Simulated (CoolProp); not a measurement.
A single-stage vapour-compression cycle with the fluid: evaporating at 318.15 K (dew point), condensing at 339.15 K (bubble point), superheat 10 K, subcooling 8 K, compressor efficiency 0.65, no pressure losses. The same conditions are run with several fluids, on thermodynamics alone (safety and materials aside).

Values from CoolProp's reference Helmholtz-energy equation of state of each fluid (chlorine: Thol 2021; acetone: Lemmon 2006; n-hexane: Thol 2019; propane: Lemmon 2009; cyclopentane: Gedanitz 2015; c-C4F8 (RC318): Platzer 1990). The equations of Platzer and Polt are older, rougher fits.

Q: Rank chlorine, acetone, n-hexane, propane, cyclopentane, c-C4F8 (RC318) by cooling COP, highest first.

A: n-hexane (9.75), cyclopentane (9.68), acetone (9.61), c-C4F8 (RC318) (9.24), chlorine (8.91), propane (8.60)

```
fluid           pressure ratio  discharge temperature (K)  refrigerating effect (kJ/kg)  volumetric capacity (kJ/m³)
--------------  --------------  -------------------------  ----------------------------  ---------------------------
chlorine                  1.59                      382.6                           224                         8640
acetone                   2.06                      366.0                           500                          753
n-hexane                  2.06                      348.3                           339                          495
propane                   1.56                      354.9                           280                         8880
cyclopentane              1.94                      357.6                           380                          885
c-C4F8 (RC318)            1.72                      344.7                          88.0                         4230
```
